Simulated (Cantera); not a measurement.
A freely propagating, adiabatic, planar premixed flame of C2H6 : O2 : N2 = 1 : 2.5 : 12.2 (molar parts), equivalence ratio 1.4, unburnt at 525 K and 1.00 bar; mixture-averaged transport, grid criteria slope 0.08 and curve 0.16, no radiation.

Detailed kinetics in Cantera: GRI-Mech 3.0 (53 species, 325 reactions). Burning velocities carry a grid error of a few per cent, more on coarse grids.

Question: How do the results move with these cheaper or finer settings: unity-Lewis-number transport; multicomponent transport; multicomponent+Soret transport; grid criteria slope 0.5, curve 1; grid criteria slope 0.25, curve 0.5; grid criteria slope 0.03, curve 0.06?

Answer: 
```
setting                               laminar burning velocity  thermal thickness  peak x(H)  peak x(OH)  grid points
------------------------------------  ------------------------  -----------------  ---------  ----------  -----------
as above                                             43.9 cm/s           0.586 mm    0.00475     0.00117          158
unity-Lewis-number transport                         31.8 cm/s           0.726 mm    0.00674     0.00169          154
multicomponent transport                             43.8 cm/s           0.594 mm    0.00473     0.00116          158
multicomponent+Soret transport                       43.9 cm/s           0.584 mm    0.00491     0.00121          159
grid criteria slope 0.5, curve 1                     46.1 cm/s           0.655 mm    0.00454     0.00106           36
grid criteria slope 0.25, curve 0.5                  45.7 cm/s           0.603 mm    0.00484     0.00118           61
grid criteria slope 0.03, curve 0.06                 43.9 cm/s           0.574 mm    0.00487     0.00122          367
```
The base run took around 8 core-seconds (rough).
Unity Lewis numbers drop preferential diffusion, which matters most where H2 and H carry the flame; Soret adds thermal diffusion.
